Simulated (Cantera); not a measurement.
Mixture: 20.9 % CH₃OH, 18.4 % O₂, 60.7 % N₂, at 0.740 bar, adiabatic and at constant pressure. Ignition delay is the time to a rise of 400 K.

Computed with Cantera and GRI-Mech 3.0 (53 species, 325 reactions). GRI-Mech 3.0 was tuned for natural gas; its chemistry of methanol as a main component is partial and can be far from experiment.

**Question.** At T0 = 1700 K, what is the delay, and which 7 reactions control it most (d ln τ / d ln k, from doubling and halving each rate constant)?

**Answer.** The delay is 47.8 µs.
| reaction | d ln τ / d ln k | faster rate |
|---|---|---|
| 2 OH (+M) <=> H2O2 (+M) | -0.23 | shortens it |
| CH3 + OH (+M) <=> CH3OH (+M) | -0.22 | shortens it |
| CH2O + HO2 <=> H2O2 + HCO | -0.20 | shortens it |
| CH2(S) + H2O (+M) <=> CH3OH (+M) | -0.18 | shortens it |
| CH3OH + OH <=> CH3O + H2O | -0.11 | shortens it |
| H2O2 + OH <=> H2O + HO2 | 0.10 | lengthens it |
| H + O2 <=> O + OH | -0.08 | shortens it |
